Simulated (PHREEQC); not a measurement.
PHREEQC input (ion-association model, wateq4f.dat):

```
SOLUTION 1
  temp 20
  units mol/kgw
  pH 7 charge
  Cl 0.16
END
SELECTED_OUTPUT 1
  -reset false
  -pH true
  -pe true
  -ionic_strength true
  -water true
  -totals C Cl Si C(-4) C(4)
  -molalities H+ CO3-2 Cl- H4SiO4 H3SiO4- H2SiO4-2 CO2 HCO3- O2 OH-
  -equilibrium_phases Quartz
PRINT
  -reset false
USE solution 1
EQUILIBRIUM_PHASES 1
  Quartz 0 0.1
  O2(g) -0.68 10
  CO2(g) -5 10
END
# ... the last block is repeated for the other 10 points of log pCO2 (atm)
```

Selected output (columns that matter, 11 of 11 rows; log pCO2 (atm) added in front):

```
log pCO2 (atm)	mu	C	Si	m_H4SiO4	m_CO2
-5	0.16	3.7769e-07	8.3939e-05	8.3939e-05	3.7769e-07
-4.5	0.16	1.1944e-06	8.3939e-05	8.3939e-05	1.1944e-06
-4	0.16	3.7769e-06	8.3939e-05	8.3939e-05	3.7769e-06
-3.5	0.16	1.1944e-05	8.3939e-05	8.3939e-05	1.1944e-05
-3	0.16	3.7769e-05	8.3939e-05	8.3939e-05	3.7769e-05
-2.5	0.16	0.00011944	8.3939e-05	8.3939e-05	0.00011944
-2	0.16	0.00037769	8.3938e-05	8.3938e-05	0.00037769
-1.5	0.16	0.0011944	8.3936e-05	8.3936e-05	0.0011944
-1	0.16	0.0037769	8.3929e-05	8.3929e-05	0.0037769
-0.5	0.16	0.011944	8.3905e-05	8.3905e-05	0.011944
0	0.16	0.037769	8.3831e-05	8.3831e-05	0.037769
```
